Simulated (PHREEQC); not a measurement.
H2SO4 is added in steps, without added water, to 1 kg of water holding 15 mmol/kgw NH3, 0.018 mmol/kgw H4SiO4 and 0.017 mmol/kgw CO2, at 20 °C. Oxygen alone is held at its pressure in air (log pO2 = -0.68). The system is closed to CO2. Nothing may precipitate in this run.

Base run: PHREEQC, ion-association model, phreeqc.dat. Each further column changes one thing. The table gives HCO3- (mol/kgw).

```tsv
H2SO4 added (mol)	base	metal-ligand complexes left out	Debye-Hückel limiting law	database wateq4f.dat	all activity coefficients set to 1
0	4.07e-6	4.07e-6	4.06e-6	4.06e-6	4.28e-6
0.001594	1.12e-5	1.12e-5	(withheld)	1.13e-5	1.20e-5
0.002656	1.33e-5	1.33e-5	1.32e-5	1.33e-5	(withheld)
0.00425	1.50e-5	1.50e-5	1.49e-5	1.51e-5	1.55e-5
0.005844	1.61e-5	1.61e-5	1.61e-5	1.61e-5	(withheld)
0.006906	1.66e-5	1.66e-5	1.66e-5	1.66e-5	1.67e-5
0.0085	6.29e-9	6.29e-9	(withheld)	6.28e-9	5.56e-9
0.01009	2.49e-9	2.49e-9	2.64e-9	2.49e-9	2.18e-9
0.01116	1.80e-9	1.80e-9	1.92e-9	1.80e-9	1.56e-9
0.01275	1.28e-9	1.28e-9	1.37e-9	1.28e-9	1.10e-9
0.01434	1.00e-9	1.00e-9	1.08e-9	1.00e-9	8.56e-10
0.01541	8.80e-10	8.80e-10	9.53e-10	8.80e-10	7.46e-10
0.017	7.45e-10	7.45e-10	(withheld)	7.45e-10	(withheld)
```

**Question.** Complete the blanks.

**Answer.** 
- 0.001594, Debye-Hückel limiting law: 1.11e-5
- 0.002656, all activity coefficients set to 1: 1.40e-5
- 0.005844, all activity coefficients set to 1: 1.64e-5
- 0.0085, Debye-Hückel limiting law: 6.62e-9
- 0.017, Debye-Hückel limiting law: 8.12e-10
- 0.017, all activity coefficients set to 1: 6.27e-10

 phreeqc.dat and wateq4f.dat share most of their constants, so their agreement is no independent check.
